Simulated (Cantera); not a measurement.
## Adiabatic ignition

An adiabatic, constant-pressure homogeneous reactor starts with C2H4 : O2 : N2 = 1 : 4.76 : 27.6 (molar parts), equivalence ratio 0.63, at 1500 K and 2.70 bar.

Detailed kinetics in Cantera: GRI-Mech 3.0 (53 species, 325 reactions). GRI-Mech 3.0 was tuned for natural gas; its chemistry of ethylene as a main component is partial and can be far from experiment.

```csv
t (s),T (K),x C2H4,x O2,x CH2CO,x C2H2,x OH,x CO2
5.00e-6,1500,0.0300,0.143,1.88e-7,2.35e-6,4.14e-8,2.51e-11
1.89e-5,1678,0.0122,0.118,0.00451,0.00138,0.00147,0.00144
7.15e-5,2288,<1e-12,0.0556,<1e-12,<1e-12,0.00923,0.0436
0.000271,2443,<1e-12,0.0532,<1e-12,<1e-12,0.00598,0.0537
0.00102,2461,<1e-12,0.0525,<1e-12,<1e-12,0.00530,0.0552
0.00387,2457,<1e-12,0.0515,<1e-12,<1e-12,0.00521,0.0553
0.0147,2449,<1e-12,0.0493,<1e-12,<1e-12,0.00502,0.0554
0.0554,2444,<1e-12,0.0480,<1e-12,<1e-12,0.00492,0.0554
0.210,2444,<1e-12,0.0480,<1e-12,<1e-12,0.00491,0.0554
0.793,2444,<1e-12,0.0480,<1e-12,<1e-12,0.00491,0.0554
3.00,2444,<1e-12,0.0480,<1e-12,<1e-12,0.00491,0.0554
```
x: mole fraction; the columns are a selection and need not sum to one.

```yaml
time_of_steepest_temperature_rise: 21.2 µs
temperature at 3.00 s: 2444 K
equilibrium_temperature: 2444 K
x(C2H4) at 3.00 s: <1e-12 (gas-phase equilibrium <1e-12)
x(O2) at 3.00 s: 0.0480 (gas-phase equilibrium 0.0480)
x(CH2CO) at 3.00 s: <1e-12 (gas-phase equilibrium <1e-12)
```
